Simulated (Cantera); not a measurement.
Charge: 1 mol Ti, 1.6 mol NH₃, 16 mol CO, equilibrated at 1823 K and 13.0 bar.

Equilibrium computed with Cantera from the NASA thermochemical tables; the gas is ideal and each condensed phase is pure. Kinetics and transport are ignored.

```
species             before    after
----------------  --------  -------
CO                   0.817    0.851
H₂                   0.136    0.122
N₂                  0.0454   0.0161
H                  4.43e-5   0.0107
TiO                  <1e-9  8.01e-5
CH₄               0.000172    <1e-9
Ti                   <1e-9  3.55e-5
C₂H₂ (acetylene)   2.87e-5    <1e-9
HCN               0.000539  7.58e-7
HNC                2.15e-5  3.03e-8
H₂O               0.000368  2.13e-6
C(graphite), mol      1.67        0
Ti₃O₅(s), mol        0.333        0
TiC(s), mol              0  0.00161
TiN(s), mol              0    0.996
```
Gas species are given as mole fractions.

Which change was made?
A) pressure from 13.0 bar to 20.0 Pa
B) CO from 16 to 1.2 mol
C) temperature from 1823 K to 1225 K
D) temperature from 1823 K to 1375 K

A, pressure from 13.0 bar to 20.0 Pa. Mutual solubility and eutectic melting of coexisting phases are not modelled. TiN, TiC: taken at fixed stoichiometry. Condensed phases not in the tables: solid solutions among these carbides, nitrides and lower oxides
